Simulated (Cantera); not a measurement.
A closed system holds: 1 mol CHF3, 0.2 mol HCl, 1.4 mol H2, held at 2552 °C and 22.0 mbar.

These are equilibrium values from Cantera (NASA tables, ideal gas, pure condensed phases), not measurements of a reactor. Candidate condensed phases: C, C6H6, C7H8, C8H18; 118 gas species. Rates play no part.

Base state: HF 0.747, H 0.137, H2 0.0514, Cl 0.0326, HCl 0.0178, F 0.00876, C3 0.00195, C2H2 (acetylene) 0.00186 (mole fractions); condensed: C(graphite).

### Question
What changes in the equilibrium state with this change: temperature from 2552 °C to 650 °C?

### Answer
```
species            before   after
----------------  -------  ------
HF                  0.747   0.833
H2                 0.0514   0.111
HCl                0.0178  0.0556
H                   0.137   <1e-9
Cl                 0.0326   <1e-9
F                 0.00876   <1e-9
C3                0.00195   <1e-9
C2H2 (acetylene)  0.00186   <1e-9
C(graphite), mol    0.950   1.000
```
